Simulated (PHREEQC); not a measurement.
PHREEQC input (ion-association model, phreeqc.dat):

```
SOLUTION 1
  temp 25
  units mol/kgw
  pH 7 charge
  Br 0.24
  Zn 0.12
END
```

Output (species under 1e-08 mol/kgw left out):

```
Initial solution 1.

-----------------------------Solution composition------------------------------

	Elements           Molality       Moles

	Br                2.400e-01   2.400e-01
	Zn                1.200e-01   1.200e-01

----------------------------Description of solution----------------------------

                                       pH  =   5.239      Charge balance
                                       pe  =   4.000
    Specific Conductance (µS/cm,  25°C)  = 20357
                        Density (g/cm³)  =   1.02084
                               Volume (L)  =   1.00606
                        Activity of water  =   0.994
                 Ionic strength (mol/kgw)  =   3.566e-01
                       Mass of water (kg)  =   1.000e+00
                 Total alkalinity (eq/kg)  =  -2.537e-16
                       Temperature (°C)  =  25.00
                  Electrical balance (eq)  =   2.307e-15
 Percent error, 100*(Cat-|An|)/(Cat+|An|)  =   0.00
                               Iterations  =   7
                                  Total H  = 1.110124e+02
                                  Total O  = 5.550622e+01

----------------------------Distribution of species----------------------------

                                               Log       Log       Log    mole V
   Species          Molality    Activity  Molality  Activity     Gamma  cm³/mol

   H+              7.439e-06   5.773e-06    -5.128    -5.239    -0.110      0.00
   H2O             5.551e+01   9.939e-01     1.744    -0.003     0.000     18.07
Br            2.400e-01
   Br-             2.383e-01   1.532e-01    -0.623    -0.815    -0.192     25.06
   ZnBr+           1.583e-03   1.157e-03    -2.800    -2.937    -0.136     (0)
   ZnBr2           6.504e-05   7.060e-05    -4.187    -4.151     0.036     (0)
Zn            1.200e-01
   Zn+2            1.183e-01   2.871e-02    -0.927    -1.542    -0.615    -24.31
   ZnBr+           1.583e-03   1.157e-03    -2.800    -2.937    -0.136     (0)
   ZnBr2           6.504e-05   7.060e-05    -4.187    -4.151     0.036     (0)
   ZnOH+           7.417e-06   5.421e-06    -5.130    -5.266    -0.136     (0)

------------------------------Saturation indices-------------------------------

  Phase               SI** log IAP   log K(298 K,   1 atm)

  H2(g)           -18.53    -21.63   -3.10  H2
  H2O(g)           -1.51     -0.00    1.50  H2O
  O2(g)           -46.24    -49.13   -2.89  O2
  Zn(OH)2(e)       -2.57      8.93   11.50  Zn(OH)2

**For a gas, SI = log10(fugacity). Fugacity = pressure * phi / 1 atm.
  For ideal gases, phi = 1.
```

Precipitation was switched off in this run. Complexes and solids missing from the database can't appear. Rows of some solids may be left out of the saturation table. The pe isn't typed and stays at its default of 4, so the indices of metals, sulfur and redox gases mean little.
